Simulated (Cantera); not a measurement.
What does this Cantera script print?

```python
import numpy as np
import cantera as ct

gas_names = """
    CL CLO CL2 Mg MgCL MgCL2 MgO Mg2 O O2 O3
""".split()
cond_names = """
    Mg(cr) Mg(L) MgCL2(s) MgCL2(L) MgO(s) MgO(L)
""".split()


# ... load() reads the species with a 1 bar reference pressure and builds the phases ...
atoms = {
    'MgO': {'Mg': 1, 'O': 1},
    'Cl2': {'CL': 2},
}
top_T = {}  # K; cautious upper limits of use, not melting points


# ... equilibrate(T, P, feed) seeds the gas with the atoms and calls Mixture.equilibrate('TP', solver="vcs", rtol=1e-11, max_steps=5000) ...
results = []
P = 14  # Pa
for T in [750, 800, 850, 900, 950, 1000, 1050, 1100, 1150, 1200, 1250]:
    for m in [2.2, 3.3, 4.5, 5.6, 6.8, 8, 9.1, 10, 11, 13, 14]:
        feed = {'MgO': 1, 'Cl2': m}  # mol
        mix = equilibrate(T, P, feed)
        results.append((T, P, feed, dict(zip(mix.species_names, mix.species_moles))))

for T, P, feed, n in results:
    print(f"{T:7g} {feed['Cl2']:10.4g}  " + (" + ".join(c for c in cond_names if n.get(c, 0) > 1e-12) or "gas only"))
```

It prints:

```
    750        2.2  MgCL2(s) + MgO(s)
    750        3.3  MgCL2(s) + MgO(s)
    750        4.5  MgCL2(s) + MgO(s)
    750        5.6  MgCL2(s) + MgO(s)
    750        6.8  MgCL2(s) + MgO(s)
    750          8  MgCL2(s) + MgO(s)
    750        9.1  MgCL2(s) + MgO(s)
    750         10  MgCL2(s) + MgO(s)
    750         11  MgCL2(s) + MgO(s)
    750         13  MgCL2(s) + MgO(s)
    750         14  MgCL2(s) + MgO(s)
    800        2.2  MgO(s)
    800        3.3  MgO(s)
    800        4.5  MgO(s)
    800        5.6  MgO(s)
    800        6.8  MgO(s)
    800          8  MgO(s)
    800        9.1  MgO(s)
    800         10  MgO(s)
    800         11  MgO(s)
    800         13  MgO(s)
    800         14  MgO(s)
    850        2.2  MgO(s)
    850        3.3  MgO(s)
    850        4.5  MgO(s)
    850        5.6  MgO(s)
    850        6.8  MgO(s)
    850          8  MgO(s)
    850        9.1  MgO(s)
    850         10  MgO(s)
    850         11  MgO(s)
    850         13  MgO(s)
    850         14  MgO(s)
    900        2.2  MgO(s)
    900        3.3  MgO(s)
    900        4.5  MgO(s)
    900        5.6  MgO(s)
    900        6.8  MgO(s)
    900          8  MgO(s)
    900        9.1  MgO(s)
    900         10  MgO(s)
    900         11  MgO(s)
    900         13  MgO(s)
    900         14  MgO(s)
    950        2.2  MgO(s)
    950        3.3  MgO(s)
    950        4.5  MgO(s)
    950        5.6  MgO(s)
    950        6.8  MgO(s)
    950          8  MgO(s)
    950        9.1  MgO(s)
    950         10  MgO(s)
    950         11  MgO(s)
    950         13  MgO(s)
    950         14  MgO(s)
   1000        2.2  MgO(s)
   1000        3.3  MgO(s)
   1000        4.5  MgO(s)
   1000        5.6  MgO(s)
   1000        6.8  MgO(s)
   1000          8  MgO(s)
   1000        9.1  MgO(s)
   1000         10  MgO(s)
   1000         11  MgO(s)
   1000         13  MgO(s)
   1000         14  MgO(s)
   1050        2.2  MgO(s)
   1050        3.3  MgO(s)
   1050        4.5  MgO(s)
   1050        5.6  MgO(s)
   1050        6.8  MgO(s)
   1050          8  MgO(s)
   1050        9.1  MgO(s)
   1050         10  MgO(s)
   1050         11  MgO(s)
   1050         13  MgO(s)
   1050         14  gas only
   1100        2.2  MgO(s)
   1100        3.3  MgO(s)
   1100        4.5  MgO(s)
   1100        5.6  MgO(s)
   1100        6.8  MgO(s)
   1100          8  gas only
   1100        9.1  gas only
   1100         10  gas only
   1100         11  gas only
   1100         13  gas only
   1100         14  gas only
   1150        2.2  MgO(s)
   1150        3.3  MgO(s)
   1150        4.5  gas only
   1150        5.6  gas only
   1150        6.8  gas only
   1150          8  gas only
   1150        9.1  gas only
   1150         10  gas only
   1150         11  gas only
   1150         13  gas only
   1150         14  gas only
   1200        2.2  MgO(s)
   1200        3.3  gas only
   1200        4.5  gas only
   1200        5.6  gas only
   1200        6.8  gas only
   1200          8  gas only
   1200        9.1  gas only
   1200         10  gas only
   1200         11  gas only
   1200         13  gas only
   1200         14  gas only
   1250        2.2  gas only
   1250        3.3  gas only
   1250        4.5  gas only
   1250        5.6  gas only
   1250        6.8  gas only
   1250          8  gas only
   1250        9.1  gas only
   1250         10  gas only
   1250         11  gas only
   1250         13  gas only
   1250         14  gas only
```

Equilibrium computed with Cantera from the NASA thermochemical tables; the gas is ideal and each condensed phase is pure.
